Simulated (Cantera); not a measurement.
Source: NASA polynomial tables (part measured, part estimated), evaluated in Cantera. Values are per mole of reaction as written; species without (g) are pure solids or liquids, kept so even where they would boil at 1 bar.

Task: Between 300 and 975 K, where is each reaction favourable under standard conditions?
- TiCl₄(g) + TiCl₂ = 2 TiCl₃

Result: 
- TiCl₄(g) + TiCl₂ = 2 TiCl₃: ΔG° is -116 kJ at 300 K and -17 kJ at 975 K; it stays negative (K > 1). ΔH° is -150 kJ and ΔS° -136 J/K at 975 K.
